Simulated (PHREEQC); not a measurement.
Na3PO4 is added in steps, without added water, to 1 kg of water holding 15 mmol/kgw NaHCO3 and 19 mmol/kgw NaF, at 20 °C. Oxygen alone is held at its pressure in air (log pO2 = -0.68). The system is closed to CO2. Precipitation was switched off in this run.

Base run: PHREEQC, ion-association model, phreeqc.dat. Each further column changes one thing. The table gives CO3-2 (mol/kgw).

```json
[
 {"Na3PO4 added (mol)": "0", "base": "0.000151", "metal-ligand complexes left out": "0.000172", "Davies equation for every ion": "0.000153", "all activity coefficients set to 1": "0.000119", "database wateq4f.dat": "0.000152"},
 {"Na3PO4 added (mol)": "0.0125", "base": "0.00840", "metal-ligand complexes left out": "0.0115", "Davies equation for every ion": "?", "all activity coefficients set to 1": "0.00623", "database wateq4f.dat": "0.00847"},
 {"Na3PO4 added (mol)": "0.025", "base": "0.00968", "metal-ligand complexes left out": "?", "Davies equation for every ion": "0.00980", "all activity coefficients set to 1": "0.00620", "database wateq4f.dat": "0.00974"},
 {"Na3PO4 added (mol)": "0.0375", "base": "0.00921", "metal-ligand complexes left out": "0.0146", "Davies equation for every ion": "?", "all activity coefficients set to 1": "0.00518", "database wateq4f.dat": "0.00923"},
 {"Na3PO4 added (mol)": "0.05", "base": "0.00876", "metal-ligand complexes left out": "?", "Davies equation for every ion": "?", "all activity coefficients set to 1": "0.00443", "database wateq4f.dat": "0.00874"},
 {"Na3PO4 added (mol)": "0.0625", "base": "0.00837", "metal-ligand complexes left out": "0.0148", "Davies equation for every ion": "0.00795", "all activity coefficients set to 1": "0.00387", "database wateq4f.dat": "0.00830"},
 {"Na3PO4 added (mol)": "0.075", "base": "0.00803", "metal-ligand complexes left out": "0.0148", "Davies equation for every ion": "?", "all activity coefficients set to 1": "0.00343", "database wateq4f.dat": "0.00792"},
 {"Na3PO4 added (mol)": "0.0875", "base": "0.00774", "metal-ligand complexes left out": "0.0148", "Davies equation for every ion": "0.00683", "all activity coefficients set to 1": "0.00309", "database wateq4f.dat": "0.00757"},
 {"Na3PO4 added (mol)": "0.1", "base": "0.00748", "metal-ligand complexes left out": "0.0148", "Davies equation for every ion": "0.00631", "all activity coefficients set to 1": "0.00280", "database wateq4f.dat": "0.00725"}
]
```

Some entries are withheld; supply them.


- 0.0125, Davies equation for every ion: 0.00854
- 0.025, metal-ligand complexes left out: 0.0144
- 0.0375, Davies equation for every ion: 0.00919
- 0.05, metal-ligand complexes left out: 0.0147
- 0.05, Davies equation for every ion: 0.00856
- 0.075, Davies equation for every ion: 0.00737

 H3PO4, which wateq4f.dat lacks, is added to it with the constant of phreeqc.dat. phreeqc.dat and wateq4f.dat share most of their constants, so their agreement is no independent check. Solids allowed in the column 'database wateq4f.dat': Nahcolite, Natron.
